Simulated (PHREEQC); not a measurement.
Part of a PHREEQC output (ion-association model, wateq4f.dat) (species under 1e-09 mol/kgw left out):

```
Initial solution 1.

-----------------------------Solution composition------------------------------

	Elements           Molality       Moles

	Cl                1.400e-04   1.400e-04
	Na                1.400e-04   1.400e-04
	Ni                1.100e-03   1.100e-03
	S(6)              1.490e-03   1.490e-03

----------------------------Description of solution----------------------------

                                       pH  =   3.173      Charge balance
                                       pe  =   4.000
                        Activity of water  =   1.000
                 Ionic strength (mol/kgw)  =   5.070e-03
                       Mass of water (kg)  =   1.000e+00
                 Total alkalinity (eq/kg)  =  -7.800e-04
                       Temperature (°C)  =  20.00
                  Electrical balance (eq)  =   3.132e-15
 Percent error, 100*(Cat-|An|)/(Cat+|An|)  =   0.00
                               Iterations  =   6
                                  Total H  = 1.110132e+02
                                  Total O  = 5.551218e+01

----------------------------Distribution of species----------------------------

                                               Log       Log       Log    mole V
   Species          Molality    Activity  Molality  Activity     Gamma  cm³/mol

   H+              7.190e-04   6.714e-04    -3.143    -3.173    -0.030      0.00
   H2O             5.551e+01   9.999e-01     1.744    -0.000     0.000     18.05
Cl            1.400e-04
   Cl-             1.397e-04   1.295e-04    -3.855    -3.888    -0.033     (0)
   NiCl+           2.516e-07   2.333e-07    -6.599    -6.632    -0.033     (0)
Na            1.400e-04
   Na+             1.393e-04   1.293e-04    -3.856    -3.888    -0.033     (0)
   NaSO4-          6.517e-07   6.054e-07    -6.186    -6.218    -0.032     (0)
Ni            1.100e-03
   Ni+2            9.707e-04   7.173e-04    -3.013    -3.144    -0.131     (0)
   NiSO4           1.290e-04   1.292e-04    -3.889    -3.889     0.001     (0)
   NiCl+           2.516e-07   2.333e-07    -6.599    -6.632    -0.033     (0)
   Ni(SO4)2-2      9.465e-09   6.994e-09    -8.024    -8.155    -0.131     (0)
S(6)          1.490e-03
   SO4-2           1.299e-03   9.649e-04    -2.886    -3.015    -0.129     (0)
   NiSO4           1.290e-04   1.292e-04    -3.889    -3.889     0.001     (0)
   HSO4-           6.101e-05   5.660e-05    -4.215    -4.247    -0.033     (0)
   NaSO4-          6.517e-07   6.054e-07    -6.186    -6.218    -0.032     (0)
   Ni(SO4)2-2      9.465e-09   6.994e-09    -8.024    -8.155    -0.131     (0)

------------------------------Saturation indices-------------------------------

  Phase               SI** log IAP   log K(293 K,   1 atm)

  Bunsenite        -9.55      3.20   12.75  NiO
  H2(g)           -14.35    -17.47   -3.13  H2
  H2O(g)           -1.64     -0.00    1.64  H2O
  Halite           -9.35     -7.78    1.57  NaCl
  Mirabilite       -9.44    -10.79   -1.35  Na2SO4:10H2O
  Morenosite       -3.76     -6.16   -2.40  NiSO4:7H2O
  Ni(OH)2          -7.22      3.20   10.42  Ni(OH)2
  Ni4(OH)6SO4     -28.55      3.45   32.00  Ni4(OH)6SO4
  O2(g)           -56.22    -59.07   -2.85  O2
  Retgersite       -4.11     -6.16   -2.05  NiSO4:6H2O
  Thenardite      -10.62    -10.79   -0.17  Na2SO4

**For a gas, SI = log10(fugacity). Fugacity = pressure * phi / 1 atm.
  For ideal gases, phi = 1.
```

Task: What share of the Ni does its main species hold, and what mean charge does dissolved Ni carry?

Result: Ni+2 holds 88 % of the Ni; over all its species the charge per Ni is 1.77.

No solid was allowed to form. Complexes and solids missing from the database can't appear. Rows of some solids may be left out of the saturation table. The pe isn't typed and stays at its default of 4, so the indices of metals, sulfur and redox gases mean little.
